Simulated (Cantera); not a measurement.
Cantera run, input and output.

```python
import numpy as np
import cantera as ct

gas = ct.Solution("gri30.yaml")
gas.TPX = 400, 500000, {'C2H6': 1, 'O2': 3.18, 'N2': 12}
flame = ct.FreeFlame(gas, width=0.013)
flame.set_refine_criteria(ratio=3, slope=0.08, curve=0.16)
flame.transport_model = "mixture-averaged"
flame.solve(loglevel=0, auto=True)
z, T = flame.grid, flame.T
thick = (T[-1] - T[0]) / np.gradient(T, z).max()
show = ['C2H6', 'O2', 'HCN', 'H2O2', 'CO2', 'H2O']
print(f"laminar burning velocity  {flame.velocity[0] * 100:.3f} cm/s")
print(f"burnt temperature         {T[-1]:.1f} K")
print(f"thermal thickness         {thick * 1e3:.4f} mm")
print(f"grid points               {len(z)}")
z0 = z[flame.heat_release_rate.argmax()]
print(f"{'z/mm':>9s}{'T/K':>9s}{'u/(m/s)':>9s}" + "".join(f"{s:>11s}" for s in show))
rows = []
for k in (-3, -2, -1.5, -1, -0.5, -0.25, 0, 0.25, 0.5, 1, 2, 4, 8):
    zz = z0 + k * thick
    rows.append([k * thick, np.interp(zz, z, T), np.interp(zz, z, flame.velocity),
                 *(np.interp(zz, z, flame.X[gas.species_index(s)]) for s in show)])
    print(f"{rows[-1][0] * 1e3:9.3f}{rows[-1][1]:9.1f}{rows[-1][2]:9.3f}" + "".join(f"{x:11.3e}" for x in rows[-1][3:]))
```

Result:

```
laminar burning velocity  45.721 cm/s
burnt temperature         2331.3 K
thermal thickness         0.0929 mm
grid points               144
     z/mm      T/K  u/(m/s)       C2H6         O2        HCN       H2O2        CO2        H2O
   -0.279    400.5    0.458  6.173e-02  1.963e-01  2.886e-10  2.477e-07  1.102e-06  8.545e-05
   -0.186    403.4    0.463  6.159e-02  1.956e-01  2.749e-09  1.865e-06  1.052e-05  5.654e-04
   -0.139    414.9    0.477  6.130e-02  1.943e-01  1.657e-08  8.422e-06  6.357e-05  2.232e-03
   -0.093    496.0    0.575  5.938e-02  1.866e-01  1.746e-07  5.467e-05  6.816e-04  1.229e-02
   -0.046    952.4    1.134  4.178e-02  1.428e-01  1.767e-06  2.376e-04  7.462e-03  5.823e-02
   -0.023   1400.1    1.703  1.774e-02  9.663e-02  4.068e-06  1.216e-04  1.803e-02  9.822e-02
    0.000   1823.2    2.250  9.836e-04  4.787e-02  7.648e-06  3.306e-06  3.488e-02  1.344e-01
    0.023   2014.8    2.483  1.785e-06  2.130e-02  7.482e-06  8.190e-07  5.277e-02  1.500e-01
    0.046   2084.2    2.555  9.905e-10  1.213e-02  3.488e-06  5.738e-07  6.512e-02  1.536e-01
    0.093   2156.6    2.627  1.411e-14  7.076e-03  5.882e-07  4.111e-07  7.543e-02  1.557e-01
    0.186   2226.0    2.701  1.902e-20  4.200e-03  3.555e-08  2.704e-07  8.042e-02  1.593e-01
    0.371   2278.9    2.757 -3.534e-26  2.192e-03  1.103e-09  1.595e-07  8.320e-02  1.630e-01
    0.743   2310.5    2.790 -1.264e-25  1.019e-03  2.203e-10  8.501e-08  8.502e-02  1.654e-01
```

Cantera simulation using GRI-Mech 3.0 (53 species, 325 reactions); the numbers are that mechanism's predictions, not measurements. Burning velocities carry a grid error of a few per cent, more on coarse grids.
